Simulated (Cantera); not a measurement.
A perfectly stirred reactor is fed with CH4 : O2 : N2 = 1 : 3.7 : 13.9 (molar parts), equivalence ratio 0.54, at 2.86 atm; it is adiabatic with a 450 K inlet, and is followed from long to short residence time, starting on the burning branch (τ in s: 0.11, 0.049, 0.022, 0.01, 0.0047, 0.0022, 0.00099, 0.00046, 0.00021, 9.6e-05, 4.4e-05).

Detailed kinetics in Cantera: GRI-Mech 3.0 (53 species, 325 reactions).

### Question
Predict: blow-out, bracketed by the residence times tried; x(CH4) at τ = 0.110 s; x(O2) at τ = 0.110 s; x(O) at τ = 0.110 s; x(H2O2) at τ = 0.110 s; x(CH2O) at τ = 0.110 s; x(CH4) at τ = 2.20 ms; x(O2) at τ = 2.20 ms; x(O) at τ = 2.20 ms; x(H2O2) at τ = 2.20 ms; x(CH2O) at τ = 2.20 ms.

### Answer
```json
{
  "blow_out_bracketed_by_the_residence_times_tried": "burning at 0.460 ms, out at 0.210 ms",
  "x(CH4) at τ = 0.110 s": "1.09e-5",
  "x(O2) at τ = 0.110 s": "0.0914",
  "x(O) at τ = 0.110 s": "2.68e-5",
  "x(H2O2) at τ = 0.110 s": "8.68e-8",
  "x(CH2O) at τ = 0.110 s": "9.83e-7",
  "x(CH4) at τ = 2.20 ms": "0.000154",
  "x(O2) at τ = 2.20 ms": "0.0925",
  "x(O) at τ = 2.20 ms": "0.000272",
  "x(H2O2) at τ = 2.20 ms": "4.79e-7",
  "x(CH2O) at τ = 2.20 ms": "1.64e-5"
}
```
